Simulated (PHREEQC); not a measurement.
Model water analysis in mg/L, 25 °C, pH 2.1, pe 11.8:

| constituent | mg/L |
|---|---|
| Na | 122 |
| K | 68 |
| Ca | 496 |
| Mg | 496 |
| Cl | 466 |
| S(6) as SO4 | 3830 |
| Cu(2) | 1.36 |
| Sr | 139 |
| Mn(2) | 30.1 |
| Fe(3) | 145 |
| Zn | 28.4 |

Valence states are taken as typed.

All values are PHREEQC results (ion-association model, phreeqc.dat), not measurements.

No solid was allowed to form.

Task: What ionic strength, charge-balance error does the model give?

Result: ionic strength 0.102 mol/kgw; charge-balance error 7.5 %.

Task: In which forms is Ca present?

Result: Ca+2 68 %, CaSO4 30 %, CaHSO4+ 2.1 % of the Ca.

Examples of supersaturated solids here: Celestite, Jarosite-K. Others may be too.
